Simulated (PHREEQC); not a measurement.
Solution (25 °C): 60 mmol/kgw MgCl2, 0.92 mmol/kgw NaHCO3 and 0.1 mmol/kgw KCl. Closed to the air; pH follows from the charge balance.

All values are PHREEQC results (ion-association model, wateq4f.dat), not measurements.

Each row changes one thing in this solution. No solid was allowed to form.

| case | pH | HCO3- (mol/kgw) | MgHCO3+ (mol/kgw) | CO2 (mol/kgw) | MgCO3 (mol/kgw) | MgOH+ (mol/kgw) | SI of Magnesite (MgCO3) | SI of Brucite (Mg(OH)2) |
|---|---|---|---|---|---|---|---|---|
| as made | 7.62 | 0.000693 | 0.000177 | 2.73e-5 | 1.95e-5 | 4.09e-6 | +0.36 | -3.29 |
| MgCl2 from 0.06 to 0.066 mol/kgw | ? | 0.000682 | 0.000187 | 2.75e-5 | 1.96e-5 | 4.27e-6 | +0.36 | -3.29 |
| MgCl2 from 0.06 to 0.012 mol/kgw | ? | 0.000820 | 6.03e-5 | 2.13e-5 | 1.38e-5 | 1.92e-6 | ? | ? |
| KCl from 0.0001 to 0.00015 mol/kgw | 7.62 | 0.000693 | 0.000177 | 2.73e-5 | 1.95e-5 | 4.09e-6 | +0.36 | -3.29 |
| NaHCO3 from 0.00092 to 0.00046 mol/kgw | 7.58 | 0.000346 | 8.84e-5 | 1.47e-5 | 9.00e-6 | 3.78e-6 | +0.02 | -3.35 |
| temperature from 25 to 70 °C | 7.14 | 0.000626 | 0.000211 | 6.48e-5 | 1.66e-5 | 4.35e-5 | +0.58 | ? |

Question: Some entries are withheld; supply them.

Answer: 
- MgCl2 from 0.06 to 0.066 mol/kgw, pH: 7.60
- MgCl2 from 0.06 to 0.012 mol/kgw, pH: 7.86
- MgCl2 from 0.06 to 0.012 mol/kgw, SI of Magnesite (MgCO3): +0.19
- MgCl2 from 0.06 to 0.012 mol/kgw, SI of Brucite (Mg(OH)2): -3.33
- temperature from 25 to 70 °C, SI of Brucite (Mg(OH)2): -1.67

Some of these states are supersaturated (in Magnesite (slow to form), for instance). At this temperature some constants are extrapolated from 25 °C, and those without enthalpy data are left unchanged.
